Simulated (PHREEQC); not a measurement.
PHREEQC input (ion-association model, phreeqc.dat):

```
SOLUTION 1
  temp 70
  units mmol/kgw
  pH 2.66
  pe 9.5
  Na 1.32
  K 0.429
  Ca 2.17
  Mg 0.349
  Cl 0.298
  S(6) 5.54
  Fe(3) 0.00103
  Zn 0.0215
  B 0.0179
END
```

Output (species under 1e-08 mol/kgw left out):

```
Initial solution 1.

-----------------------------Solution composition------------------------------

	Elements           Molality       Moles

	B                 1.790e-05   1.790e-05
	Ca                2.170e-03   2.170e-03
	Cl                2.980e-04   2.980e-04
	Fe(3)             1.030e-06   1.030e-06
	K                 4.290e-04   4.290e-04
	Mg                3.490e-04   3.490e-04
	Na                1.320e-03   1.320e-03
	S(6)              5.540e-03   5.540e-03
	Zn                2.150e-05   2.150e-05

----------------------------Description of solution----------------------------

                                       pH  =   2.660
                                       pe  =   9.500
    Specific Conductance (µS/cm,  70°C)  = 3517
                        Density (g/cm³)  =   0.97834
                               Volume (L)  =   1.02284
                        Activity of water  =   1.000
                 Ionic strength (mol/kgw)  =   1.342e-02
                       Mass of water (kg)  =   1.000e+00
                 Total alkalinity (eq/kg)  =  -3.974e-03
                       Temperature (°C)  =  70.00
                  Electrical balance (eq)  =  -5.730e-04
 Percent error, 100*(Cat-|An|)/(Cat+|An|)  =  -3.49
                               Iterations  =   5
                                  Total H  = 1.110165e+02
                                  Total O  = 5.552843e+01

----------------------------Distribution of species----------------------------

                                               Log       Log       Log    mole V
   Species          Molality    Activity  Molality  Activity     Gamma  cm³/mol

   H+              2.443e-03   2.188e-03    -2.612    -2.660    -0.048      0.00
   H2O             5.551e+01   9.998e-01     1.744    -0.000     0.000     18.43
B             1.790e-05
   H3BO3           1.790e-05   1.796e-05    -4.747    -4.746     0.001     41.43
Ca            2.170e-03
   Ca+2            1.663e-03   1.016e-03    -2.779    -2.993    -0.214    -18.22
   CaSO4           4.881e-04   4.896e-04    -3.311    -3.310     0.001      8.53
   CaHSO4+         1.846e-05   1.624e-05    -4.734    -4.790    -0.056     (0)
Cl            2.980e-04
   Cl-             2.980e-04   2.617e-04    -3.526    -3.582    -0.056     17.88
   ZnCl+           4.196e-08   3.689e-08    -7.377    -7.433    -0.056     12.91
Fe(3)         1.030e-06
   FeSO4+          4.488e-07   3.962e-07    -6.348    -6.402    -0.054     (0)
   FeOH+2          3.651e-07   2.218e-07    -6.438    -6.654    -0.216     (0)
   Fe(OH)2+        1.672e-07   1.479e-07    -6.777    -6.830    -0.053     (0)
   Fe(SO4)2-       2.321e-08   2.042e-08    -7.634    -7.690    -0.056     (0)
   Fe+3            2.029e-08   7.522e-09    -7.693    -8.124    -0.431     (0)
K             4.290e-04
   K+              4.174e-04   3.663e-04    -3.379    -3.436    -0.057      9.94
   KSO4-           1.164e-05   1.029e-05    -4.934    -4.987    -0.053     34.22
Mg            3.490e-04
   Mg+2            1.942e-04   1.197e-04    -3.712    -3.922    -0.210    -23.26
   MgSO4           1.548e-04   1.553e-04    -3.810    -3.809     0.001      6.87
Na            1.320e-03
   Na+             1.303e-03   1.149e-03    -2.885    -2.940    -0.055      0.04
   NaSO4-          1.687e-05   1.492e-05    -4.773    -4.826    -0.053     11.16
S(6)          5.540e-03
   SO4-2           3.332e-03   2.022e-03    -2.477    -2.694    -0.217     16.11
   HSO4-           1.511e-03   1.329e-03    -2.821    -2.876    -0.056     41.50
   CaSO4           4.881e-04   4.896e-04    -3.311    -3.310     0.001      8.53
   MgSO4           1.548e-04   1.553e-04    -3.810    -3.809     0.001      6.87
   CaHSO4+         1.846e-05   1.624e-05    -4.734    -4.790    -0.056     (0)
   NaSO4-          1.687e-05   1.492e-05    -4.773    -4.826    -0.053     11.16
   KSO4-           1.164e-05   1.029e-05    -4.934    -4.987    -0.053     34.22
   ZnSO4           5.963e-06   5.981e-06    -5.225    -5.223     0.001     17.33
   FeSO4+          4.488e-07   3.962e-07    -6.348    -6.402    -0.054     (0)
   Zn(SO4)2-2      1.215e-07   7.274e-08    -6.915    -7.138    -0.223     10.37
   Fe(SO4)2-       2.321e-08   2.042e-08    -7.634    -7.690    -0.056     (0)
Zn            2.150e-05
   Zn+2            1.537e-05   9.340e-06    -4.813    -5.030    -0.216    -27.70
   ZnSO4           5.963e-06   5.981e-06    -5.225    -5.223     0.001     17.33
   Zn(SO4)2-2      1.215e-07   7.274e-08    -6.915    -7.138    -0.223     10.37
   ZnCl+           4.196e-08   3.689e-08    -7.377    -7.433    -0.056     12.91

------------------------------Saturation indices-------------------------------

  Phase               SI** log IAP   log K(343 K,   1 atm)

  Fe(OH)3(a)       -5.03     -0.14    4.89  Fe(OH)3
  Goethite          2.25     -0.14   -2.39  FeOOH
  Gypsum           -0.99     -5.69   -4.69  CaSO4:2H2O
  H2(g)           -24.50    -27.64   -3.14  H2
  H2O(g)           -0.52     -0.00    0.51  H2O
  Halite           -8.12     -6.52    1.60  NaCl
  Hematite          6.69     -0.29   -6.97  Fe2O3
  Jarosite-K       -5.02    -17.24  -12.22  KFe3(SO4)2(OH)6
  O2(g)           -21.39    -24.48   -3.09  O2
  Sylvite          -8.11     -7.02    1.10  KCl
  Zn(OH)2(e)      -11.21      0.29   11.50  Zn(OH)2

**For a gas, SI = log10(fugacity). Fugacity = pressure * phi / 1 atm.
  For ideal gases, phi = 1.
```

No solid was allowed to form. The solution is supersaturated, for example in Hematite (slow to form), Goethite (slow to form), so a real one may precipitate; this is no full list. Away from 25 °C the constants follow the database's enthalpies or fits; those with neither stay at their 25 °C values. Rows of some solids may be left out of the saturation table. Solids whose constants lack an enthalpy keep their 25 °C log K in the table.
